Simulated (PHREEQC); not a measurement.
0.037 g of hydrous ferric oxide (600 m²/g; 0.2 weak and 0.005 strong sites per Fe, Dzombak-Morel constants, diffuse double layer) in 1 kg of water with 0.01 mol/kgw of an inert sodium salt and 1e-07 mol/kgw CaCl2 and 1.9e-06 mol/kgw CdCl2, at 25 °C; the pH is set by adding NaOH or the inert anion's acid. O2 is buffered at 0.21 atm. The system is closed to CO2. Precipitation was switched off in this run.

The series has 17 steps of pH, from 4 to 10.

Model: ion-association model, wateq4f.dat, run in PHREEQC.

Q: Near which pH is half of the Ca sorbed, and on which side is more sorbed?

A: Near pH 9.0, with more sorbed at higher pH.

Q: Near which pH is half of the Cd sorbed, and on which side is more sorbed?

A: Near pH 6.9, with more sorbed at higher pH.
